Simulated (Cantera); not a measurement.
Source: NASA polynomial tables (part measured, part estimated), evaluated in Cantera. Values are per mole of reaction as written; species without (g) are pure solids or liquids, kept so even where they would boil at 1 bar. TiO: taken at fixed stoichiometry.

Problem. Between 300 and 550 K, where is each reaction favourable under standard conditions?
- O3(g) + 8 TiCl3(g) → Ti2O3 + 6 TiCl4
- TiO2 + Ti → 2 TiO

Solution. 
- O3(g) + 8 TiCl3(g) → Ti2O3 + 6 TiCl4: ΔG° is -1819 kJ at 300 K and -1551 kJ at 550 K; it stays negative (K > 1). ΔH° is -2091 kJ and ΔS° -981 J/K at 550 K.
- TiO2 + Ti → 2 TiO: ΔG° is -137 kJ at 300 K and -134 kJ at 550 K; it stays negative (K > 1). ΔH° is -140 kJ and ΔS° -11 J/K at 550 K.
